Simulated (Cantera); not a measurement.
## Stirred combustor or abatement burner

A perfectly stirred reactor is fed with 5.45 % C2H6, 19.9 % O2, 74.7 % N2, equivalence ratio 0.96, at 255 Torr; it is adiabatic with a 450 K inlet, and is followed from long to short residence time, starting on the burning branch (τ in s: 0.052, 0.023, 0.01, 0.0044, 0.0019, 0.00083, 0.00036, 0.00016, 7e-05, 3e-05, 1.3e-05).

Detailed kinetics in Cantera: GRI-Mech 3.0 (53 species, 325 reactions).

| τ (s) | T (K) | x C2H6 | x O2 | x C2H4 | x N2O | x NO |
|---|---|---|---|---|---|---|
| 0.052 | 2194 | 7.28e-7 | 0.0182 | 1.16e-6 | 8.03e-8 | 0.000920 |
| 0.023 | 2145 | 1.57e-6 | 0.0204 | 2.02e-6 | 6.55e-8 | 0.000510 |
| 0.010 | 2088 | 3.36e-6 | 0.0228 | 3.28e-6 | 5.53e-8 | 0.000267 |
| 0.0044 | 2029 | 7.12e-6 | 0.0250 | 5.19e-6 | 4.90e-8 | 0.000146 |
| 0.0019 | 1971 | 1.56e-5 | 0.0273 | 8.63e-6 | 4.48e-8 | 8.62e-5 |
| 0.00083 | 1918 | 3.56e-5 | 0.0300 | 1.59e-5 | 4.18e-8 | 5.50e-5 |
| 0.00036 | 1865 | 9.07e-5 | 0.0342 | 3.63e-5 | 3.90e-8 | 3.64e-5 |
| 0.00016 | 1772 | 0.000349 | 0.0461 | 0.000161 | 3.09e-8 | 1.92e-5 |
| 7.0e-5 | 450 | 0.0545 | 0.199 | <1e-12 | <1e-12 | <1e-12 |
| 3.0e-5 | 450 | 0.0545 | 0.199 | <1e-12 | <1e-12 | <1e-12 |
| 1.3e-5 | 450 | 0.0545 | 0.199 | <1e-12 | <1e-12 | <1e-12 |
x: mole fraction; the columns are a selection and need not sum to one.
